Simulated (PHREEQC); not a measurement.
Dissolve 0.002 mol/kgw Cu(NO3)2 at 80 °C. Closed to the air; pH follows from the charge balance.

Model: ion-association model, wateq4f.dat, run in PHREEQC.

**Question.** Give the saturation index SI = log(IAP/K) of Cu(OH)2 (Cu(OH)2), Cu2(OH)3NO3 (Cu2(OH)3NO3), before anything precipitates. Which could form?

**Answer.** Cu(OH)2 -0.66; Cu2(OH)3NO3 -1.78. All of them are undersaturated. (pH 4.55.)

Away from 25 °C the constants follow the database's enthalpies or fits; those with neither stay at their 25 °C values.
